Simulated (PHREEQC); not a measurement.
Part of a PHREEQC output (ion-association model, wateq4f.dat) (species under 1e-09 mol/kgw left out):

```
Initial solution 1.

-----------------------------Solution composition------------------------------

	Elements           Molality       Moles

	K                 1.500e-01   1.500e-01
	Li                1.240e-03   1.240e-03
	N(5)              1.500e-01   1.500e-01
	S(6)              6.200e-04   6.200e-04

----------------------------Description of solution----------------------------

                                       pH  =   7.066      Charge balance
                                       pe  =   4.000
                        Activity of water  =   0.995
                 Ionic strength (mol/kgw)  =   1.516e-01
                       Mass of water (kg)  =   1.000e+00
                 Total alkalinity (eq/kg)  =   8.827e-19
                       Temperature (°C)  =  20.00
                  Electrical balance (eq)  =  -1.751e-12
 Percent error, 100*(Cat-|An|)/(Cat+|An|)  =  -0.00
                               Iterations  =   4
                                  Total H  = 1.110124e+02
                                  Total O  = 5.595870e+01

----------------------------Distribution of species----------------------------

                                               Log       Log       Log    mole V
   Species          Molality    Activity  Molality  Activity     Gamma  cm³/mol

   OH-             1.076e-07   7.865e-08    -6.968    -7.104    -0.136     (0)
   H+              1.061e-07   8.588e-08    -6.974    -7.066    -0.092      0.00
   H2O             5.551e+01   9.949e-01     1.744    -0.002     0.000     18.05
K             1.500e-01
   K+              1.499e-01   1.101e-01    -0.824    -0.958    -0.134     (0)
   KSO4-           1.435e-04   1.097e-04    -3.843    -3.960    -0.117     (0)
Li            1.240e-03
   Li+             1.239e-03   9.585e-04    -2.907    -3.018    -0.112     (0)
   LiSO4-          8.553e-07   6.485e-07    -6.068    -6.188    -0.120     (0)
N(5)          1.500e-01
   NO3-            1.500e-01   1.081e-01    -0.824    -0.966    -0.142     (0)
S(6)          6.200e-04
   SO4-2           4.756e-04   1.550e-04    -3.323    -3.810    -0.487     (0)
   KSO4-           1.435e-04   1.097e-04    -3.843    -3.960    -0.117     (0)
   LiSO4-          8.553e-07   6.485e-07    -6.068    -6.188    -0.120     (0)
   HSO4-           1.551e-09   1.163e-09    -8.809    -8.934    -0.125     (0)

------------------------------Saturation indices-------------------------------

  Phase               SI** log IAP   log K(293 K,   1 atm)

  H2(g)           -22.13    -25.26   -3.13  H2
  H2O(g)           -1.64     -0.00    1.64  H2O
  O2(g)           -40.65    -43.51   -2.85  O2

**For a gas, SI = log10(fugacity). Fugacity = pressure * phi / 1 atm.
  For ideal gases, phi = 1.
```

Problem. What share of the S does its main species hold, and what mean charge does dissolved S carry?

Solution. SO4-2 holds 77 % of the S; over all its species the charge per S is -1.77.

Precipitation was switched off in this run. Rows of some solids may be left out of the saturation table. The pe isn't typed and stays at its default of 4, so the indices of metals, sulfur and redox gases mean little.
